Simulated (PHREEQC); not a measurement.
A solution holds 0.13 mol/kgw ZnSO4, 0.04 mol/kgw ZnCl2 and 0.0097 mol/kgw NaF, at 25 °C. Closed to the air; pH follows from the charge balance.

Computed with PHREEQC (ion-association model, phreeqc.dat).

Task: Give the saturation index SI = log(IAP/K) of Halite (NaCl), Zn(OH)2(e) (Zn(OH)2), before anything precipitates. Which could form?

Result: Halite -5.04; Zn(OH)2(e) -2.00. All of them are undersaturated. (pH 5.57.)

A positive SI says that a solid can form, not how fast.
